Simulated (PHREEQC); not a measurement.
0.056 g of hydrous ferric oxide (600 m²/g; 0.2 weak and 0.005 strong sites per Fe, Dzombak-Morel constants, diffuse double layer) in 1 kg of water with 0.05 mol/kgw of an inert sodium salt and 0.00039 mol/kgw NaAsO2, at 25 °C; the pH is set by adding NaOH or the inert anion's acid. No oxygen is let in. CO2 from the air is kept out. Precipitation was switched off in this run.

Base run: PHREEQC, ion-association model, wateq4f.dat. Each further column changes one thing. The table gives surface potential ψ (mV).

```csv
pH,base,background salt from 0.05 to 0.005 mol/kgw,oxide from 0.056 to 0.28 g/kgw
4,108,132,130
4.5,92,115,?
5,75,98,111
5.5,58,81,98
6,43,64,83
6.5,29,47,65
7,18,?,46
7.5,9,?,26
8,1,3,5
8.5,-6,-11,-17
9,-16,-28,-38
9.5,-36,?,?
10,-63,-80,-79
```

Q: Complete the blanks.

A: 
- 4.5, oxide from 0.056 to 0.28 g/kgw: 122
- 7, background salt from 0.05 to 0.005 mol/kgw: 32
- 7.5, background salt from 0.05 to 0.005 mol/kgw: 17
- 9.5, background salt from 0.05 to 0.005 mol/kgw: -51
- 9.5, oxide from 0.056 to 0.28 g/kgw: -58
